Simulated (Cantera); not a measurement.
An isothermal, constant-pressure homogeneous reactor starts with C2H6 : O2 : N2 = 0.0098 : 0.012 : 1 (molar parts), at 1275 K and 12800 Torr.

Cantera simulation using GRI-Mech 3.0 (53 species, 325 reactions); the numbers are that mechanism's predictions, not measurements. The pressure lies above the range GRI-Mech 3.0 was tuned for (to about 10 atm).

x: mole fraction; the columns are a selection and need not sum to one.

```csv
t (s),x C2H6,x O2,x N2O,x O,x C2H
2.00e-5,0.00958,0.0117,7.04e-12,1.57e-9,<1e-12
7.96e-5,0.00949,0.0117,3.55e-10,7.56e-9,<1e-12
0.000317,0.00694,0.0108,7.23e-9,1.21e-7,8.98e-12
0.00126,0.000220,0.00193,3.85e-8,9.27e-8,1.38e-10
0.00502,6.57e-5,0.000338,4.19e-8,5.06e-9,2.24e-11
0.0200,2.64e-5,6.16e-5,3.31e-8,2.77e-10,6.94e-12
0.0796,(withheld),(withheld),(withheld),1.25e-11,3.01e-12
0.317,8.67e-6,1.68e-7,8.95e-10,<1e-12,2.15e-12
1.26,7.76e-6,<1e-12,<1e-12,<1e-12,1.99e-12
5.02,(withheld),<1e-12,<1e-12,<1e-12,1.54e-12
20.0,5.14e-6,<1e-12,<1e-12,<1e-12,<1e-12
```

### Question
Complete the blanks.

### Answer

- 0.0796, x C2H6: 1.32e-5
- 0.0796, x O2: 7.82e-6
- 0.0796, x N2O: 1.50e-8
- 5.02, x C2H6: 6.89e-6
